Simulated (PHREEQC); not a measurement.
**Polishing slurry liquid: speciation**

Consider water at 33 °C with 0.0018 mol/kgw TMAH, 6.3e-07 mol/kgw H4SiO4 and 0.043 mol/kgw CuSO4. Closed to the air; pH follows from the charge balance.

Computed with PHREEQC (ion-association model, wateq4f.dat).

Task: Give the saturation index SI = log(IAP/K) of Chalcedony (SiO2), Quartz (SiO2), SiO2(a) (SiO2), Cu(OH)2 (Cu(OH)2), Chalcanthite (CuSO4:5H2O), Tenorite (CuO), before anything precipitates. Which could form?

Result: Chalcedony -2.73; Quartz -2.32; SiO2(a) -3.54; Cu(OH)2 +0.22; Chalcanthite -1.46; Tenorite +1.24. Supersaturated: Cu(OH)2, Tenorite. (pH 5.30.)

(CH3)4N+ isn't in the database: it is added as a free cation with an ion size of 4 Å.

A positive SI says that a solid can form, not how fast.
